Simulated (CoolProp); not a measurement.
1-butene at 298.15 K and 0.181 MPa is compressed adiabatically to 0.884 MPa with isentropic efficiency 0.85. Each further row changes one setting.

The numbers come from the reference Helmholtz-energy equation of state, Lemmon 2005 in CoolProp. It is a short technical equation, of lower accuracy than the large ones.

| case | work (kJ/kg) | final temperature (K) | final density (kg/m³) |
|---|---|---|---|
| as stated | 81.3 | [?] | 19.4 |
| efficiency 1 | 69.1 | [?] | [?] |
| efficiency 0.65 | 106 | [?] | 18.4 |

Problem. Fill in the missing entries.

Solution. 
- as stated, final temperature (K): 358.7
- efficiency 1, final temperature (K): 352.6
- efficiency 1, final density (kg/m³): 20.0
- efficiency 0.65, final temperature (K): 371.3
